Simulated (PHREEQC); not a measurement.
Part of a PHREEQC output (ion-association model, wateq4f.dat) (species under 1e-09 mol/kgw left out):

```
Initial solution 1.

-----------------------------Solution composition------------------------------

	Elements           Molality       Moles

	N(5)              2.400e-03   2.400e-03
	Na                4.300e-02   4.300e-02
	Zn                1.200e-03   1.200e-03

----------------------------Description of solution----------------------------

                                       pH  =  12.504      Charge balance
                                       pe  =   4.000
                        Activity of water  =   0.999
                 Ionic strength (mol/kgw)  =   4.354e-02
                       Mass of water (kg)  =   1.000e+00
                 Total alkalinity (eq/kg)  =   4.300e-02
                       Temperature (°C)  =  25.00
                  Electrical balance (eq)  =   2.230e-17
 Percent error, 100*(Cat-|An|)/(Cat+|An|)  =   0.00
                               Iterations  =  12
                                  Total H  = 1.110554e+02
                                  Total O  = 5.555642e+01

----------------------------Distribution of species----------------------------

                                               Log       Log       Log    mole V
   Species          Molality    Activity  Molality  Activity     Gamma  cm³/mol

   OH-             3.891e-02   3.193e-02    -1.410    -1.496    -0.086     (0)
   H2O             5.551e+01   9.985e-01     1.744    -0.001     0.000     18.07
N(5)          2.400e-03
   NO3-            2.400e-03   1.959e-03    -2.620    -2.708    -0.088     (0)
Na            4.300e-02
   Na+             4.300e-02   3.574e-02    -1.367    -1.447    -0.080     (0)
Zn            1.200e-03
   Zn(OH)3-        6.096e-04   5.055e-04    -3.215    -3.296    -0.081     (0)
   Zn(OH)4-2       5.407e-04   2.555e-04    -3.267    -3.593    -0.326     (0)
   Zn(OH)2         4.961e-05   5.011e-05    -4.304    -4.300     0.004     (0)
   ZnOH+           1.650e-09   1.368e-09    -8.782    -8.864    -0.081     (0)

------------------------------Saturation indices-------------------------------

  Phase               SI** log IAP   log K(298 K,   1 atm)

  H2(g)           -33.01    -36.16   -3.15  H2
  H2O(g)           -1.51     -0.00    1.51  H2O
  O2(g)           -17.17    -20.06   -2.89  O2
  Zincite(c)        1.46     12.60   11.14  ZnO
  Zn(NO3)2:6H2O   -21.27    -17.83    3.44  Zn(NO3)2:6H2O
  Zn(OH)2-a         0.15     12.60   12.45  Zn(OH)2
  Zn(OH)2-b         0.85     12.60   11.75  Zn(OH)2
  Zn(OH)2-c         0.40     12.60   12.20  Zn(OH)2
  Zn(OH)2-e         1.10     12.60   11.50  Zn(OH)2
  Zn(OH)2-g         0.89     12.60   11.71  Zn(OH)2
  ZnMetal         -46.16    -20.41   25.76  Zn
  ZnO(a)            1.29     12.60   11.31  ZnO

**For a gas, SI = log10(fugacity). Fugacity = pressure * phi / 1 atm.
  For ideal gases, phi = 1.
```

Task: What share of the Zn does its main species hold, and what mean charge does dissolved Zn carry?

Result: Zn(OH)3- holds 51 % of the Zn; over all its species the charge per Zn is -1.41.

Precipitation was switched off in this run. Saturation is exceeded, for instance for Zn(OH)2-e, Zn(OH)2-a; the values hold only as long as no solid forms. Rows of some solids may be left out of the saturation table. The pe isn't typed and stays at its default of 4, so the indices of metals, sulfur and redox gases mean little.
